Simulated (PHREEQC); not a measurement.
NaOH is added in steps, without added water, to 1 kg of water holding 0.0052 mol CuSO4, 0.00012 mol HCl and 0.00066 mol FeCl3, at 25 °C. O2 is buffered at 0.21 atm. CO2 from the air is kept out. Solids allowed: Goethite, Cu(OH)2, Brochantite, Antlerite, Atacamite, Jarosite-Na, Halite, Mirabilite, Chalcanthite. Others were left out.

Base run: PHREEQC, ion-association model, wateq4f.dat. Each further column changes one thing. The table gives pH.

| NaOH added (mol) | base | CuSO4 left out | FeCl3 from 0.00066 to 0.0066 mol/kgw | FeCl3 left out | no solid may form |
|---|---|---|---|---|---|
| 0 | 2.81 | 2.70 | 1.81 | 4.06 | 3.36 |
| 0.00175 | 3.60 | 3.48 | 1.85 | 4.77 | 5.74 |
| 0.003063 | 4.74 | 10.96 | 1.89 | 4.86 | 6.23 |
| 0.004812 | 4.85 | 11.40 | 1.94 | 5.04 | 6.58 |
| 0.006125 | 4.97 | 11.57 | 1.98 | 5.15 | 6.84 |
| 0.007875 | 5.12 | 11.72 | 2.04 | 6.21 | 7.19 |
| 0.009187 | 5.42 | 11.81 | 2.09 | 8.33 | 7.45 |
| 0.01094 | 8.32 | 11.90 | 2.17 | 10.56 | 7.79 |
| 0.01225 | 8.35 | 11.96 | 2.24 | 11.18 | 8.24 |
| 0.014 | 11.12 | 12.02 | 2.36 | 11.48 | 10.85 |

The database's constant for dissolved Cu(OH)2 is higher than later reviews accept.  In at least one series the solution becomes supersaturated in solids that the run did not let form, among them Goethite, Cu(OH)2, Brochantite, Antlerite, Atacamite. Solids allowed in the column 'CuSO4 left out': Goethite, Halite. Solids allowed in the column 'FeCl3 left out': Cu(OH)2, Brochantite, Antlerite, Atacamite, Halite, Mirabilite, Chalcanthite.
